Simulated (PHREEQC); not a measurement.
Silver or lead bath (model solution)

Consider water at 80 °C with 0.0096 mol/kgw AgNO3 and 0.002 mol/kgw KBr. Closed to the air; pH follows from the charge balance.

The numbers come from PHREEQC with the ion-association model, wateq4f.dat.

Problem. Give the saturation index SI = log(IAP/K) of Bromyrite (AgBr), Ag2O (Ag2O), before anything precipitates. Which could form?

Solution. Bromyrite +3.01; Ag2O -3.13. Supersaturated: Bromyrite. (pH 6.30.)

Away from 25 °C the constants follow the database's enthalpies or fits; those with neither stay at their 25 °C values.

A positive SI says that a solid can form, not how fast.
